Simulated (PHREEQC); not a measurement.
Part of a PHREEQC output (ion-association model, wateq4f.dat) (species under 1e-09 mol/kgw left out):

```
Initial solution 1.

-----------------------------Solution composition------------------------------

	Elements           Molality       Moles

	C(4)              3.878e-04   3.878e-04  Equilibrium with CO2(g)
	Cl                4.225e-02   4.225e-02
	N(5)              2.000e-03   2.000e-03
	Na                2.500e-04   2.500e-04
	Ni                1.000e-03   1.000e-03

----------------------------Description of solution----------------------------

                                       pH  =   1.443      Charge balance
                                       pe  =   4.000
                        Activity of water  =   0.999
                 Ionic strength (mol/kgw)  =   4.514e-02
                       Mass of water (kg)  =   1.000e+00
                 Total alkalinity (eq/kg)  =  -4.200e-02
                       Total CO2 (mol/kg)  =   3.878e-04
                       Temperature (°C)  =  20.00
                  Electrical balance (eq)  =   1.193e-14
 Percent error, 100*(Cat-|An|)/(Cat+|An|)  =   0.00
                               Iterations  =  14
                                  Total H  = 1.110544e+02
                                  Total O  = 5.551299e+01

----------------------------Distribution of species----------------------------

                                               Log       Log       Log    mole V
   Species          Molality    Activity  Molality  Activity     Gamma  cm³/mol

   H+              4.200e-02   3.607e-02    -1.377    -1.443    -0.066      0.00
   H2O             5.551e+01   9.985e-01     1.744    -0.001     0.000     18.05
C(4)          3.878e-04
   CO2             3.878e-04   3.919e-04    -3.411    -3.407     0.005     (0)
   HCO3-           5.389e-09   4.502e-09    -8.268    -8.347    -0.078     (0)
Cl            4.225e-02
   Cl-             4.219e-02   3.464e-02    -1.375    -1.460    -0.086     (0)
   NiCl+           4.689e-05   3.885e-05    -4.329    -4.411    -0.082     (0)
   NiCl2           4.835e-06   4.885e-06    -5.316    -5.311     0.005     (0)
N(5)          2.000e-03
   NO3-            2.000e-03   1.630e-03    -2.699    -2.788    -0.089     (0)
Na            2.500e-04
   Na+             2.500e-04   2.076e-04    -3.602    -3.683    -0.081     (0)
Ni            1.000e-03
   Ni+2            9.483e-04   4.465e-04    -3.023    -3.350    -0.327     (0)
   NiCl+           4.689e-05   3.885e-05    -4.329    -4.411    -0.082     (0)
   NiCl2           4.835e-06   4.885e-06    -5.316    -5.311     0.005     (0)

------------------------------Saturation indices-------------------------------

  Phase               SI** log IAP   log K(293 K,   1 atm)

  Bunsenite       -13.21     -0.47   12.75  NiO
  CO2(g)           -2.00     -3.41   -1.41  CO2
  H2(g)           -10.89    -14.01   -3.13  H2
  H2O(g)           -1.64     -0.00    1.64  H2O
  Halite           -6.71     -5.14    1.57  NaCl
  Nahcolite       -11.43    -12.03   -0.59  NaHCO3
  Natron          -23.14    -24.65   -1.51  Na2CO3:10H2O
  Ni(OH)2         -10.89     -0.47   10.42  Ni(OH)2
  O2(g)           -63.14    -66.00   -2.85  O2
  Thermonatrite   -24.81    -24.65    0.16  Na2CO3:H2O
  Trona           -36.11    -36.68   -0.57  NaHCO3:Na2CO3:2H2O

**For a gas, SI = log10(fugacity). Fugacity = pressure * phi / 1 atm.
  For ideal gases, phi = 1.
```

Problem. What share of the Ni does its main species hold, and what mean charge does dissolved Ni carry?

Solution. Ni+2 holds 95 % of the Ni; over all its species the charge per Ni is 1.94.

Precipitation was switched off in this run. Species that the database lacks are ignored. Rows of some solids may be left out of the saturation table. The pe isn't typed and stays at its default of 4, so the indices of metals, sulfur and redox gases mean little.
